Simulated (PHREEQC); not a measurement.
Synthetic water in mg/L, 25 °C, pH 3.64, pe 8.7: Na 227; K 74.6; Ca 84.5; Mg 42.9; Cl 84.8; S(6) as SO4 806; Fe(3) 3.09; F 2.26; Zn 0.351; Ba 2.75.

Valence states are taken as typed.

Equilibrium calculation in PHREEQC: ion-association model, wateq4f.dat.

Task: The ionic strength comes out as 0.0265 mol/kgw. What activity coefficients do K+, Na+, NaSO4-, F-, FeF+2 get?

Result: K+ 0.85, Na+ 0.86, NaSO4- 0.86, F- 0.85, FeF+2 0.55.

No solid was allowed to form. The solution is supersaturated, for example in Barite, Jarosite-K, so a real one may precipitate; this is no full list. Fluoro complexes past AlF4- and FeF3 are missing from the database.
